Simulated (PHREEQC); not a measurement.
PHREEQC input (ion-association model, wateq4f.dat):

```
SOLUTION_SPECIES
  PO4-3 + 3H+ = H3PO4  # constants of phreeqc.dat
    -log_k 21.721
    -delta_h -10.1 kJ
SOLUTION 1
  temp 70
  units mmol/kgw
  pH 7 charge
  P 3.2
  K 3.2
  S(6) 6.6
  Na 13.2
END
```

Output (species under 1e-10 mol/kgw left out):

```
Initial solution 1.

-----------------------------Solution composition------------------------------

	Elements           Molality       Moles

	K                 3.200e-03   3.200e-03
	Na                1.320e-02   1.320e-02
	P                 3.200e-03   3.200e-03
	S(6)              6.600e-03   6.600e-03

----------------------------Description of solution----------------------------

                                       pH  =   4.937      Charge balance
                                       pe  =   4.000
                        Activity of water  =   1.000
                 Ionic strength (mol/kgw)  =   2.220e-02
                       Mass of water (kg)  =   1.000e+00
                 Total alkalinity (eq/kg)  =  -2.454e-18
                       Temperature (°C)  =  70.00
                  Electrical balance (eq)  =   1.908e-16
 Percent error, 100*(Cat-|An|)/(Cat+|An|)  =   0.00
                               Iterations  =   9
                                  Total H  = 1.110188e+02
                                  Total O  = 5.554542e+01

----------------------------Distribution of species----------------------------

                                               Log       Log       Log    mole V
   Species          Molality    Activity  Molality  Activity     Gamma  cm³/mol

   H+              1.319e-05   1.156e-05    -4.880    -4.937    -0.057      0.00
   OH-             1.568e-08   1.333e-08    -7.805    -7.875    -0.071     (0)
   H2O             5.551e+01   9.996e-01     1.744    -0.000     0.000     18.43
K             3.200e-03
   K+              3.060e-03   2.602e-03    -2.514    -2.585    -0.070     (0)
   KSO4-           1.403e-04   1.207e-04    -3.853    -3.918    -0.065     (0)
   KHPO4-          1.071e-07   9.214e-08    -6.970    -7.036    -0.065     (0)
Na            1.320e-02
   Na+             1.292e-02   1.106e-02    -1.889    -1.956    -0.068     (0)
   NaSO4-          2.756e-04   2.371e-04    -3.560    -3.625    -0.065     (0)
   NaHPO4-         4.554e-07   3.917e-07    -6.342    -6.407    -0.065     (0)
P             3.200e-03
   H2PO4-          3.159e-03   2.717e-03    -2.501    -2.566    -0.065     (0)
   HPO4-2          3.351e-05   1.816e-05    -4.475    -4.741    -0.266     (0)
   H3PO4           7.333e-06   7.371e-06    -5.135    -5.132     0.002     (0)
   NaHPO4-         4.554e-07   3.917e-07    -6.342    -6.407    -0.065     (0)
   KHPO4-          1.071e-07   9.214e-08    -6.970    -7.036    -0.065     (0)
S(6)          6.600e-03
   SO4-2           6.170e-03   3.338e-03    -2.210    -2.477    -0.267     (0)
   NaSO4-          2.756e-04   2.371e-04    -3.560    -3.625    -0.065     (0)
   KSO4-           1.403e-04   1.207e-04    -3.853    -3.918    -0.065     (0)
   HSO4-           1.356e-05   1.160e-05    -4.868    -4.936    -0.068     (0)

------------------------------Saturation indices-------------------------------

  Phase               SI** log IAP   log K(343 K,   1 atm)

  H2(g)           -17.87    -21.19   -3.32  H2
  H2O(g)           -0.50     -0.00    0.50  H2O
  Mirabilite       -7.10     -6.39    0.71  Na2SO4:10H2O
  O2(g)           -34.29    -37.38   -3.09  O2
  Thenardite       -6.15     -6.39   -0.23  Na2SO4

**For a gas, SI = log10(fugacity). Fugacity = pressure * phi / 1 atm.
  For ideal gases, phi = 1.
```

This is a speciation only: nothing precipitates in the calculation. H3PO4, which wateq4f.dat lacks, is added to it with the constant of phreeqc.dat. At this temperature some constants are extrapolated from 25 °C, and those without enthalpy data are left unchanged. Rows of some solids may be left out of the saturation table. The pe isn't typed and stays at its default of 4, so the indices of metals, sulfur and redox gases mean little. Solids whose constants lack an enthalpy keep their 25 °C log K in the table.
